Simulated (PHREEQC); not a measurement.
FeCl3 is added in steps, without added water, to 1 kg of water holding 110 mmol/kgw KOH, 0.25 mmol/kgw CO2 and 45 mmol/kgw K3PO4, at 25 °C. O2 is buffered at 0.21 atm. CO2 from the air is kept out. The run lets Fe(OH)3(a), Strengite precipitate or redissolve, and no other solid.

Base run: PHREEQC, ion-association model, wateq4f.dat. Each further column changes one thing. The table gives HCO3- (mol/kgw).

```json
[
 {"FeCl3 added (mol)": "0", "base": "2.57e-7", "0.013 mol/kgw Na2SO4 added": "2.27e-7", "diluted 2-fold with water": "2.75e-7", "K3PO4 from 0.045 to 0.0495 mol/kgw": "2.54e-7", "no solid may form": "2.57e-7"},
 {"FeCl3 added (mol)": "0.021", "base": "5.60e-7", "0.013 mol/kgw Na2SO4 added": "4.96e-7", "diluted 2-fold with water": "2.98e-6", "K3PO4 from 0.045 to 0.0495 mol/kgw": "5.51e-7", "no solid may form": "8.78e-7"},
 {"FeCl3 added (mol)": "0.039", "base": "2.87e-6", "0.013 mol/kgw Na2SO4 added": "2.56e-6", "diluted 2-fold with water": "0.000122", "K3PO4 from 0.045 to 0.0495 mol/kgw": "2.65e-6", "no solid may form": "0.000108"},
 {"FeCl3 added (mol)": "0.06", "base": "0.000241", "0.013 mol/kgw Na2SO4 added": "0.000239", "diluted 2-fold with water": "5.49e-8", "K3PO4 from 0.045 to 0.0495 mol/kgw": "0.000241", "no solid may form": "0.000235"},
 {"FeCl3 added (mol)": "0.081", "base": "0.000240", "0.013 mol/kgw Na2SO4 added": "0.000238", "diluted 2-fold with water": "5.16e-8", "K3PO4 from 0.045 to 0.0495 mol/kgw": "0.000244", "no solid may form": "0.000180"},
 {"FeCl3 added (mol)": "0.099", "base": "1.30e-7", "0.013 mol/kgw Na2SO4 added": "1.47e-7", "diluted 2-fold with water": "3.47e-8", "K3PO4 from 0.045 to 0.0495 mol/kgw": "1.41e-7", "no solid may form": "0.000123"},
 {"FeCl3 added (mol)": "0.12", "base": "1.12e-7", "0.013 mol/kgw Na2SO4 added": "1.18e-7", "diluted 2-fold with water": "2.67e-8", "K3PO4 from 0.045 to 0.0495 mol/kgw": "1.16e-7", "no solid may form": "6.65e-5"}
]
```

H3PO4, which wateq4f.dat lacks, is added to it with the constant of phreeqc.dat. In at least one series the solution becomes supersaturated in solids that the run did not let form, among them Fe(OH)3(a), Strengite. Solids allowed in the column '0.013 mol/kgw Na2SO4 added': Fe(OH)3(a), Strengite, Jarosite-K, Jarosite-Na, Halite, Mirabilite, Nahcolite, Natron.
